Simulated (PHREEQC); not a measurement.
A made-up water analysis in mg/kgw, 20 °C, pH 6.57, pe 11.5: Na 62.4; K 1.5; Ca 52.6; Mg 26.3; Cl 188; S(6) as SO4 82.2; Alkalinity as HCO3 38.4; Ba 2.75; Cu(2) 4.93.

Valence states are taken as typed.

All values are PHREEQC results (ion-association model, wateq4f.dat), not measurements.

### Question
Give the saturation index SI = log(IAP/K) of Chalcanthite (CuSO4:5H2O), Malachite (Cu2(OH)2CO3), Antlerite (Cu3(OH)4SO4), Nahcolite (NaHCO3), before anything precipitates. Which could form?

### Answer
Chalcanthite -5.21; Malachite +1.95; Antlerite +1.05; Nahcolite -5.31. Supersaturated: Malachite, Antlerite. (pH 6.57.)

The database's constant for dissolved Cu(OH)2 is higher than later reviews accept.
